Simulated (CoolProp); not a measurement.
The fluid at 452.67 K and 0.64 MPa is throttled through a valve to 0.382 MPa with no heat exchange. The same conditions are run with several fluids, on thermodynamics alone (safety and materials aside).

Values from CoolProp's reference Helmholtz-energy equation of state of each fluid (c-C4F8 (RC318): Platzer 1990; 1-butene: Lemmon 2005; R1336mzz(Z): McLinden 2020; propyne: Polt 1992; ethane: Bücker 2006). The equations of Platzer and Polt are older, rougher fits.

```
fluid           temperature change (K)  final density (kg/m³)
--------------  ----------------------  ---------------------
c-C4F8 (RC318)                    -1.3                   20.9
1-butene                          -1.9                   5.87
R1336mzz(Z)                       -2.5                      ?
propyne                              ?                   4.15
ethane                            -0.9                      ?
```

Complete the blanks.


- R1336mzz(Z), final density (kg/m³): 17.6
- propyne, temperature change (K): -1.7
- ethane, final density (kg/m³): 3.08
